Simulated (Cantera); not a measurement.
## Reactions in the system H-Nb-O

Cantera with NASA thermochemical tables; ideal gases at 1 bar, condensed phases pure. Values are per mole of reaction as written; species without (g) are pure solids or liquids, kept so even where they would boil at 1 bar. NbO: taken at fixed stoichiometry.

H2O2(g) + 4 NbO2(g) = 2 H(g) + 2 Nb2O5

| T (K) | ΔH° (kJ) | ΔS° (J/K) | ΔG° (kJ) | log10 K | condensed phases |
|---|---|---|---|---|---|
| 300 | -2426.6 | -821.5 | -2180.2 | 379.60 | Nb2O5(s) |
| 1425 | -2310.0 | -663.8 | -1364.1 | 50.00 | Nb2O5(s) |
| 1525 | -2299.2 | -656.5 | -1298.1 | 44.46 | Nb2O5(s) |
| 1625 | -2288.5 | -649.7 | -1232.8 | 39.63 | Nb2O5(s) |
| 1725 | -2277.8 | -643.3 | -1168.1 | 35.37 | Nb2O5(s) |
| 1825 | -2054.0 | -517.9 | -1108.8 | 31.74 | Nb2O5(l) |
| 1925 | -2031.7 | -506.0 | -1057.6 | 28.70 | Nb2O5(l) |

2 NbO2 + H2(g) = 2 NbO + 2 OH(g)

```tsv
T (K)	ΔH° (kJ)	ΔS° (J/K)	ΔG° (kJ)	log10 K
300	829.3	219.9	763.3	-132.90
1425	792.3	178.6	537.7	-19.71
1525	790.2	177.2	519.9	-17.81
1625	788.3	176.1	502.2	-16.14
1725	786.7	175.1	484.7	-14.68
1825	785.3	174.3	467.2	-13.37
1925	784.0	173.6	449.8	-12.21
```
